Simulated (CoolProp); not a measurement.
A single-stage vapour-compression cycle with the fluid: evaporating at 306.15 K (dew point), condensing at 367.15 K (bubble point), superheat 10 K, subcooling 0 K, compressor efficiency 0.7, no pressure losses. The same conditions are run with several fluids, on thermodynamics alone (safety and materials aside).

Computed with CoolProp (reference Helmholtz-energy equation of state of each fluid (R1224YDZ: Akasaka 2023; fluoroethane (R161): Wu 2012; R124: de Vries 1995; benzene: Thol 2012; acetone: Lemmon 2006; cyclopropane: Polt 1992)). The equations of Platzer and Polt are older, rougher fits.

```
fluid                cooling COP  pressure ratio  discharge temperature (K)  refrigerating effect (kJ/kg)  volumetric capacity (kJ/m³)
-------------------  -----------  --------------  -------------------------  ----------------------------  ---------------------------
R1224YDZ                    2.38            5.23                      375.7                             ?                         1090
fluoroethane (R161)         1.95            3.76                      404.6                           172                         4300
R124                        2.09            4.34                      381.2                          72.6                         2060
benzene                     2.95            8.41                      404.4                           326                          177
acetone                     2.92            7.41                          ?                             ?                          392
cyclopropane                2.34            3.67                      400.5                           244                         4010
```

What belongs in the gaps?


- R1224YDZ, refrigerating effect (kJ/kg): 92.8
- acetone, discharge temperature (K): 414.4
- acetone, refrigerating effect (kJ/kg): 403
